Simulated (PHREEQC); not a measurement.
0.18 g of hydrous ferric oxide (600 m²/g; 0.2 weak and 0.005 strong sites per Fe, Dzombak-Morel constants, diffuse double layer) in 1 kg of water with 0.3 mol/kgw of an inert sodium salt and 0.034 mmol/kgw NaAsO2 and 0.0017 mmol/kgw NaH2PO4, at 25 °C; the pH is set by adding NaOH or the inert anion's acid. No oxygen is let in. The system is closed to CO2. Precipitation was switched off in this run.

Model: ion-association model, wateq4f.dat, run in PHREEQC.

| pH | As sorbed (%) | P sorbed (%) | surface charge σ (C/m²) | surface potential ψ (mV) |
|---|---|---|---|---|
| 3 | 40.4 | 99.9 | 0.354 | 124 |
| 3.5 | 66.0 | 99.9 | 0.342 | 122 |
| 4 | 84.1 | 99.9 | [?] | 119 |
| 4.5 | 92.8 | 100.0 | 0.297 | [?] |
| 5 | 96.2 | 100.0 | 0.253 | 107 |
| 5.5 | 97.6 | 100.0 | 0.200 | 95 |
| 6 | 98.2 | 100.0 | 0.147 | 80 |
| 6.5 | 98.5 | 99.9 | [?] | 63 |
| 7 | 98.6 | 99.8 | 0.063 | 45 |
| 7.5 | 98.7 | 99.3 | 0.032 | 25 |
| 8 | 98.6 | 96.5 | 0.005 | 4 |
| 8.5 | 98.3 | 83.7 | -0.021 | -17 |
| 9 | 97.4 | 49.3 | -0.050 | -37 |

Problem. What belongs in the gaps?

Solution. 
- 4, surface charge σ (C/m²): 0.325
- 4.5, surface potential ψ (mV): 115
- 6.5, surface charge σ (C/m²): 0.101

H3PO4, which wateq4f.dat lacks, is added to it with the constant of phreeqc.dat. The oxide is taken as insoluble; below pH 4 it would dissolve.
